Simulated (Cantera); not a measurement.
A Cantera script and what it prints.

```python
import numpy as np
import cantera as ct

gas_names = """
    C CCL CCL2 CCL3 CCL4 CH CHCL CHCL3 CH2 CH2CL2 CH3 CH3CL CH4 C2 C2CL2 C2CL4 C2CL6 C2H C2HCL
    C2H2,acetylene C2H2,vinylidene C2H3,vinyl C2H4 C2H5 C2H6 C3 C3H3,propargyl C3H4,allene C3H4,propyne
    C3H4,cyclo- C3H5,allyl C3H6,propylene C3H6,cyclo- C3H7,n-propyl C3H7,i-propyl C3H8 C4 C4H2
    C4H4,1,3-cyclo- C4H6,butadiene C4H6,2-butyne C4H6,cyclo- C4H8,1-butene C4H8,cis2-buten
    C4H8,tr2-butene C4H8,isobutene C4H8,cyclo- C4H9,n-butyl C4H9,i-butyl C4H9,s-butyl C4H9,t-butyl
    C4H10,isobutane C4H10,n-butane C5 C5H6,1,3cyclo- C5H8,cyclo- C5H10,1-pentene C5H10,cyclo-
    C5H11,pentyl C5H11,t-pentyl C5H12,n-pentane C5H12,i-pentane CH3C(CH3)2CH3 C6H2 C6H5,phenyl C6H6
    C6H10,cyclo- C6H12,1-hexene C6H12,cyclo- C6H13,n-hexyl C7H7,benzyl C7H8 C7H14,1-heptene
    C7H15,n-heptyl C7H16,n-heptane C8H8,styrene C8H10,ethylbenz C8H16,1-octene C8H17,n-octyl
    C8H18,isooctane C8H18,n-octane C9H19,n-nonyl C10H8,naphthale C10H21,n-decyl C12H9,o-bipheny
    C12H10,bipheny CL CL2 H HCL H2
""".split()
cond_names = """
    C(gr) C6H6(L) C7H8(L) C8H18(L),n-octa
""".split()


def load(file, names, dense=False):
    # The tables refer to 1 bar. Condensed volumes are neglected.
    table = {s.name: s for s in ct.Species.list_from_file(file)}
    out = []
    for n in names:
        d = dict(table[n].input_data)
        d["thermo"] = dict(d["thermo"], **{"reference-pressure": 1e5})
        if dense:
            d["equation-of-state"] = {"model": "constant-volume", "density": "1e6 g/cm^3"}
        out.append(ct.Species.from_dict(d))
    return out


gas = ct.Solution(thermo="ideal-gas", species=load("nasa_gas.yaml", gas_names))
cond = {s.name: ct.Solution(thermo="fixed-stoichiometry", species=[s], name=s.name)
        for s in load("nasa_condensed.yaml", cond_names, dense=True)}
atoms = {
    'CCl4': {'C': 1, 'CL': 4},
    'H2': {'H': 2},
}
top_T = {'C(gr)': 4500}  # K; cautious upper limits of use, not melting points


def equilibrate(T, P, feed):
    n = {}
    for name, mol in feed.items():
        for a, k in atoms[name].items():
            n[a] = n.get(a, 0.0) + k * mol
    gas.TPX = T, P, n
    mass = sum(n.values()) * gas.mean_molecular_weight
    gas.equilibrate("TP")
    valid = [c for c in cond.values() if c.min_temp <= T <= top_T.get(c.name, c.max_temp)]
    mix = ct.Mixture([(gas, mass / gas.mean_molecular_weight)] + [(c, 0.0) for c in valid])
    mix.T, mix.P = T, P
    mix.equilibrate("TP", solver="vcs", rtol=1e-11, max_steps=5000)
    return mix


results = []
feed = {'CCl4': 1, 'H2': 13}  # mol
P = 4500  # Pa
for T in [1573, 1648, 1723, 1798, 1873, 1948, 2023, 2098, 2173, 2248, 2323, 2398, 2473]:
    mix = equilibrate(T, P, feed)
    results.append((T, P, feed, dict(zip(mix.species_names, mix.species_moles))))

top = {s: max(r[3][s] / sum(r[3][g] for g in gas_names) for r in results) for s in gas_names}
cols = sorted((s for s in top if top[s] > 0.0001), key=lambda s: -top[s])[:5]
seen = [c for c in cond_names if any(r[3].get(c, 0) > 1e-12 for r in results)]
print("log10 of partial pressures in bar; condensed amounts in mol")
print(f"{'T/K':>10s}" + "".join(f"{s[:9]:>10s}" for s in cols + seen))
for T, P, feed, n in results:
    ng = sum(n[g] for g in gas_names)
    print(f"{T:10.4g}" + "".join(f"{np.log10(max(n[s] / ng * P / 1e5, 1e-99)):10.3f}" for s in cols)
          + "".join(f"{n.get(c, 0):10.4g}" for c in seen))
```

Result:

```
log10 of partial pressures in bar; condensed amounts in mol
       T/K        H2       HCL         H        CL C2H2,acet     C(gr)
      1573    -1.482    -1.921    -5.132    -5.671    -6.167    0.9989
      1648    -1.482    -1.921    -4.791    -5.336    -5.831    0.9985
      1723    -1.482    -1.921    -4.480    -5.030    -5.525    0.9976
      1798    -1.482    -1.922    -4.194    -4.750    -5.245    0.9959
      1873    -1.483    -1.923    -3.932    -4.492    -4.989    0.9929
      1948    -1.484    -1.924    -3.689    -4.254    -4.752     0.988
      2023    -1.486    -1.926    -3.464    -4.034    -4.535    0.9802
      2098    -1.488    -1.930    -3.256    -3.830    -4.334    0.9686
      2173    -1.492    -1.935    -3.062    -3.642    -4.148    0.9516
      2248    -1.498    -1.942    -2.883    -3.467    -3.977    0.9278
      2323    -1.505    -1.951    -2.716    -3.305    -3.820    0.8951
      2398    -1.516    -1.965    -2.560    -3.156    -3.676    0.8515
      2473    -1.530    -1.983    -2.417    -3.019    -3.546    0.7947
```

Cantera equilibrium calculation (NASA polynomials, part measured and part estimated; ideal gas, pure solids and liquids).
